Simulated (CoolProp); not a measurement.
The fluid at 298.15 K and 0.155 MPa is throttled through a valve to 0.0423 MPa with no heat exchange. The same conditions are run with several fluids, on thermodynamics alone (safety and materials aside).

Values from CoolProp's reference Helmholtz-energy equation of state of each fluid (dimethyl carbonate: Zhou 2011; n-heptane: Span 2003; n-dodecane: Lemmon 2004; n-perfluoropentane: Gao 2022; n-undecane: Aleksandrov 2011).

```csv
fluid,temperature change (K),final phase,final density (kg/m³)
dimethyl carbonate,+0.0,liquid,1060
n-heptane,+0.0,liquid,680
n-dodecane,+0.0,liquid,746
n-perfluoropentane,-17.5,"two-phase, vapour fraction 0.186",28.5
n-undecane,+0.0,liquid,736
```
